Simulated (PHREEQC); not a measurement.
# Spent oxide etchant

Dissolve 0.037 mol/kgw HF, 4.8e-05 mol/kgw H2SiF6, 0.0065 mol/kgw HBF4 and 0.063 mol/kgw HNO3 at 50 °C. Closed to the air; pH follows from the charge balance.

All values are PHREEQC results (ion-association model, phreeqc.dat), not measurements.

Question: Give the saturation index SI = log(IAP/K) of Chalcedony (SiO2), SiO2(a) (SiO2), Quartz (SiO2), before anything precipitates. Which could form?

Answer: Chalcedony -4.31; SiO2(a) -5.07; Quartz -3.95. All of them are undersaturated. (pH 1.23.)

At this temperature some constants are extrapolated from 25 °C, and those without enthalpy data are left unchanged. SiF6-2 is the database's only silicon fluoride. Real BF4- forms and hydrolyses slowly; the run takes it at equilibrium.

A positive SI says that a solid can form, not how fast.
